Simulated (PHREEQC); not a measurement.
A made-up water analysis in mg/kgw, 20 °C, pH 7.26, pe 1.2:

```json
[
 {"constituent": "Na", "mg/kgw": "30.1"},
 {"constituent": "K", "mg/kgw": "0.000382"},
 {"constituent": "Ca", "mg/kgw": "162"},
 {"constituent": "Mg", "mg/kgw": "58.4"},
 {"constituent": "Cl", "mg/kgw": "169"},
 {"constituent": "S(6) as SO4", "mg/kgw": "290"},
 {"constituent": "Alkalinity as HCO3", "mg/kgw": "197"},
 {"constituent": "Ba", "mg/kgw": "0.237"},
 {"constituent": "Li", "mg/kgw": "0.012"},
 {"constituent": "Sr", "mg/kgw": "15.9"},
 {"constituent": "F", "mg/kgw": "4.05"}
]
```

Na is adjusted to close the charge balance.
Valence states are taken as typed.

The numbers come from PHREEQC with the ion-association model, wateq4f.dat.

### Question
The ionic strength comes out as 0.0203 mol/kgw. What activity coefficients do CaF+, Ca+2, Ba+2, SrHCO3+, Mg+2 get?

### Answer
CaF+ 0.88, Ca+2 0.59, Ba+2 0.58, SrHCO3+ 0.87, Mg+2 0.60.

Precipitation was switched off in this run. Saturation is exceeded, for instance for Barite, Fluorite; the values hold only as long as no solid forms. Species that the database lacks are ignored.
